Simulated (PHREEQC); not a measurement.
PHREEQC input (ion-association model, wateq4f.dat):

```
SOLUTION 1
  temp 35
  units mmol/kgw
  pH 7 charge
  S(6) 8.5
  Cl 8.6
  Cu(2) 4.3
END
```

Output (species under 1e-12 mol/kgw left out):

```
Initial solution 1.

-----------------------------Solution composition------------------------------

	Elements           Molality       Moles

	Cl                8.600e-03   8.600e-03
	Cu(2)             4.300e-03   4.300e-03
	S(6)              8.500e-03   8.500e-03

----------------------------Description of solution----------------------------

                                       pH  =   1.931      Charge balance
                                       pe  =   4.000
                        Activity of water  =   0.999
                 Ionic strength (mol/kgw)  =   2.758e-02
                       Mass of water (kg)  =   1.000e+00
                 Total alkalinity (eq/kg)  =  -1.700e-02
                       Temperature (°C)  =  35.00
                  Electrical balance (eq)  =   5.968e-14
 Percent error, 100*(Cat-|An|)/(Cat+|An|)  =   0.00
                               Iterations  =   9
                                  Total H  = 1.110294e+02
                                  Total O  = 5.554022e+01

----------------------------Distribution of species----------------------------

                                               Log       Log       Log    mole V
   Species          Molality    Activity  Molality  Activity     Gamma  cm³/mol

   H+              1.339e-02   1.172e-02    -1.873    -1.931    -0.058      0.00
   OH-             2.068e-12   1.751e-12   -11.684   -11.757    -0.072     (0)
   H2O             5.551e+01   9.994e-01     1.744    -0.000     0.000     18.12
Cl            8.600e-03
   Cl-             8.531e-03   7.229e-03    -2.069    -2.141    -0.072     (0)
   CuCl+           6.811e-05   5.788e-05    -4.167    -4.237    -0.071     (0)
   CuCl2           2.479e-07   2.495e-07    -6.606    -6.603     0.003     (0)
   CuCl3-          8.939e-12   7.596e-12   -11.049   -11.119    -0.071     (0)
Cu(2)         4.300e-03
   Cu+2            3.367e-03   1.852e-03    -2.473    -2.732    -0.260     (0)
   CuSO4           8.649e-04   8.704e-04    -3.063    -3.060     0.003     (0)
   CuCl+           6.811e-05   5.788e-05    -4.167    -4.237    -0.071     (0)
   CuCl2           2.479e-07   2.495e-07    -6.606    -6.603     0.003     (0)
   CuOH+           1.858e-09   1.579e-09    -8.731    -8.802    -0.071     (0)
   CuCl3-          8.939e-12   7.596e-12   -11.049   -11.119    -0.071     (0)
   Cu2(OH)2+2      5.415e-12   2.851e-12   -11.266   -11.545    -0.279     (0)
S(6)          8.500e-03
   SO4-2           4.026e-03   2.153e-03    -2.395    -2.667    -0.272     (0)
   HSO4-           3.610e-03   3.078e-03    -2.443    -2.512    -0.069     (0)
   CuSO4           8.649e-04   8.704e-04    -3.063    -3.060     0.003     (0)

------------------------------Saturation indices-------------------------------

  Phase               SI** log IAP   log K(308 K,   1 atm)

  Antlerite       -11.43     -3.14    8.29  Cu3(OH)4SO4
  Atacamite        -8.71     -1.81    6.90  Cu2(OH)3Cl
  Brochantite     -17.35     -2.01   15.34  Cu4(OH)6SO4
  Chalcanthite     -2.79     -5.40   -2.61  CuSO4:5H2O
  Cu(OH)2          -7.15      1.13    8.28  Cu(OH)2
  CuOCuSO4        -14.95     -4.27   10.68  CuO:CuSO4
  CuSO4            -7.98     -5.40    2.58  CuSO4
  H2(g)           -11.86    -15.05   -3.19  H2
  H2O(g)           -1.26     -0.00    1.26  H2O
  Langite         -17.86     -2.01   15.85  Cu4(OH)6SO4:H2O
  Melanothallite  -10.45     -7.01    3.44  CuCl2
  O2(g)           -56.19    -59.15   -2.96  O2
  Tenorite         -6.13      1.13    7.26  CuO

**For a gas, SI = log10(fugacity). Fugacity = pressure * phi / 1 atm.
  For ideal gases, phi = 1.
```

Precipitation was switched off in this run. Rows of some solids may be left out of the saturation table. The pe isn't typed and stays at its default of 4, so the indices of metals, sulfur and redox gases mean little. Solids whose constants lack an enthalpy keep their 25 °C log K in the table.
